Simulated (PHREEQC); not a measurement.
PHREEQC input (ion-association model, phreeqc.dat):

```
SOLUTION 1
  temp 25
  units mol/kgw
  pH 7 charge
  S(-2) 0.0049
  Na 0.1398
  C(4) 0.13
  Cl 0.00108
  Fe(2) 0.00054
END
```

Output (species under 1e-12 mol/kgw left out):

```
Initial solution 1.

-----------------------------Solution composition------------------------------

	Elements           Molality       Moles

	C(4)              1.300e-01   1.300e-01
	Cl                1.080e-03   1.080e-03
	Fe(2)             5.400e-04   5.400e-04
	Na                1.398e-01   1.398e-01
	S(-2)             4.900e-03   4.900e-03

----------------------------Description of solution----------------------------

                                       pH  =   8.405      Charge balance
                                       pe  =   4.000
    Specific Conductance (µS/cm,  25°C)  = 10254
                        Density (g/cm³)  =   1.00538
                               Volume (L)  =   1.00595
                        Activity of water  =   0.995
                 Ionic strength (mol/kgw)  =   1.352e-01
                       Mass of water (kg)  =   1.000e+00
                 Total alkalinity (eq/kg)  =   1.398e-01
                       Total CO2 (mol/kg)  =   1.300e-01
                       Temperature (°C)  =  25.00
                  Electrical balance (eq)  =   3.387e-10
 Percent error, 100*(Cat-|An|)/(Cat+|An|)  =   0.00
                               Iterations  =   9
                                  Total H  = 1.111409e+02
                                  Total O  = 5.589543e+01

----------------------------Distribution of species----------------------------

                                               Log       Log       Log    mole V
   Species          Molality    Activity  Molality  Activity     Gamma  cm³/mol

   OH-             3.465e-06   2.558e-06    -5.460    -5.592    -0.132     -3.64
   H+              4.844e-09   3.939e-09    -8.315    -8.405    -0.090      0.00
   H2O             5.551e+01   9.955e-01     1.744    -0.002     0.000     18.07
C(4)          1.300e-01
   HCO3-           1.184e-01   9.117e-02    -0.927    -1.040    -0.113     25.31
   NaHCO3          5.042e-03   5.202e-03    -2.297    -2.284     0.014      1.80
   CO3-2           3.088e-03   1.086e-03    -2.510    -2.964    -0.454     -3.94
   NaCO3-          2.682e-03   2.051e-03    -2.572    -2.688    -0.116     -0.08
   CO2             7.862e-04   8.110e-04    -3.104    -3.091     0.014     34.43
   FeCO3           1.613e-06   1.664e-06    -5.792    -5.779     0.014     (0)
   FeHCO3+         7.618e-07   5.827e-07    -6.118    -6.235    -0.116     (0)
   (CO2)2          1.170e-08   1.207e-08    -7.932    -7.918     0.014     68.87
Cl            1.080e-03
   Cl-             1.080e-03   8.042e-04    -2.967    -3.095    -0.128     18.39
   FeCl+           9.276e-11   7.095e-11   -10.033   -10.149    -0.116     (0)
Fe(2)         5.400e-04
   Fe(HS)2         3.870e-04   3.992e-04    -3.412    -3.399     0.014     (0)
   Fe(HS)3-        1.505e-04   1.151e-04    -3.823    -3.939    -0.116     (0)
   FeCO3           1.613e-06   1.664e-06    -5.792    -5.779     0.014     (0)
   FeHCO3+         7.618e-07   5.827e-07    -6.118    -6.235    -0.116     (0)
   Fe+2            1.740e-07   6.391e-08    -6.760    -7.194    -0.435    -21.37
   FeOH+           6.686e-09   5.108e-09    -8.175    -8.292    -0.117     (0)
   FeCl+           9.276e-11   7.095e-11   -10.033   -10.149    -0.116     (0)
   Fe(OH)2         1.065e-11   1.099e-11   -10.973   -10.959     0.014     (0)
Na            1.398e-01
   Na+             1.321e-01   1.015e-01    -0.879    -0.994    -0.115     -1.03
   NaHCO3          5.042e-03   5.202e-03    -2.297    -2.284     0.014      1.80
   NaCO3-          2.682e-03   2.051e-03    -2.572    -2.688    -0.116     -0.08
S(-2)         4.900e-03
   HS-             3.586e-03   2.647e-03    -2.445    -2.577    -0.132     20.92
   Fe(HS)2         3.870e-04   3.992e-04    -3.412    -3.399     0.014     (0)
   Fe(HS)3-        1.505e-04   1.151e-04    -3.823    -3.939    -0.116     (0)
   H2S             8.837e-05   9.117e-05    -4.054    -4.040     0.014     37.16
   S-2             2.383e-07   8.119e-08    -6.623    -7.091    -0.468     (0)

------------------------------Saturation indices-------------------------------

  Phase               SI** log IAP   log K(298 K,   1 atm)

  CO2(g)           -1.62     -3.09   -1.47  CO2
  FeS(ppt)          2.55     -1.37   -3.92  FeS
  H2(g)           -24.86    -27.96   -3.10  H2
  H2O(g)           -1.50     -0.00    1.50  H2O
  H2S(g)           -2.99    -10.98   -7.99  H2S
  Halite           -5.66     -4.09    1.57  NaCl
  Mackinawite       3.28     -1.37   -4.65  FeS
  O2(g)           -33.57    -36.47   -2.89  O2
  Pyrite           30.94     12.46  -18.48  FeS2
  Siderite          0.73    -10.16  -10.89  FeCO3
  Sulfur           15.89     20.77    4.88  S

**For a gas, SI = log10(fugacity). Fugacity = pressure * phi / 1 atm.
  For ideal gases, phi = 1.
```

This is a speciation only: nothing precipitates in the calculation. Examples of supersaturated solids here: Mackinawite, FeS(ppt). Others may be too. Species that the database lacks are ignored. Rows of some solids may be left out of the saturation table. The pe isn't typed and stays at its default of 4, so the indices of metals, sulfur and redox gases mean little.
